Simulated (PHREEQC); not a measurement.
# Alkaline etch or developer: speciation

Consider water at 25 °C with 0.0028 mol/kgw NH3, 3e-05 mol/kgw Na2SiO3 and 0.00012 mol/kgw Na2CO3. Closed to the air; pH follows from the charge balance.

Computed with PHREEQC (ion-association model, wateq4f.dat).

Problem. Give the saturation index SI = log(IAP/K) of Chalcedony (SiO2), Quartz (SiO2), SiO2(a) (SiO2), before anything precipitates. Which could form?

Solution. Chalcedony -1.67; Quartz -1.24; SiO2(a) -2.51. All of them are undersaturated. (pH 10.42.)
